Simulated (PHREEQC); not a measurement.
A made-up water analysis in mg/kgw, 10 °C, pH 3.58, pe 9.7: Na 5.33; K 9.78; Ca 78.1; Mg 15.3; Cl 47.2; S(6) as SO4 235; Al 0.0251; Ba 2.52.

Valence states are taken as typed.

Equilibrium calculation in PHREEQC: ion-association model, wateq4f.dat.

### Question
The ionic strength comes out as 0.00965 mol/kgw. What activity coefficients do K+, SO4-2, Na+, Cl-, KSO4- get?

### Answer
K+ 0.90, SO4-2 0.68, Na+ 0.91, Cl- 0.90, KSO4- 0.91.

This is a speciation only: nothing precipitates in the calculation. Saturation is exceeded, for instance for Barite; the values hold only as long as no solid forms. Away from 25 °C the constants follow the database's enthalpies or fits; those with neither stay at their 25 °C values.
